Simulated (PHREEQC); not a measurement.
Model water analysis in mg/L, 13 °C, pH 6.86, pe 1.5: Na 0.158; K 0.0445; Ca 0.127; Mg 0.0829; Cl 0.0678; S(6) as SO4 0.433; Alkalinity as HCO3 0.617; N(-3) as NH4 0.000181; Si as SiO2 0.0286; Ba 0.00123; Mn(2) 0.0261.

Na is adjusted to close the charge balance.
Valence states are taken as typed.

Equilibrium calculation in PHREEQC: ion-association model, wateq4f.dat.

```json
[
 {"quantity": "MgSO4 (mol/kgw)", "before": "2.47e-9", "after": "2.14e-8"},
 {"quantity": "CaSO4 (mol/kgw)", "before": "2.40e-9", "after": "2.08e-8"},
 {"quantity": "MnHCO3+ (mol/kgw)", "before": "4.21e-10", "after": "3.67e-9"},
 {"quantity": "SI of Quartz (SiO2)", "before": "-2.16", "after": "-1.68"},
 {"quantity": "SI of Barite (BaSO4)", "before": "-3.23", "after": "-2.30"}
]
```

Which change was made?
A) all concentrations times 3 at the same typed pH
B) pH from 6.86 to 7.16 at the same alkalinity
C) temperature from 13 to 25 °C at the same typed pH
D) Ba from 0.00123 to 0.000615 mg/L

A, all concentrations times 3 at the same typed pH

No solid was allowed to form. Constants without temperature data keep their 25 °C values here.
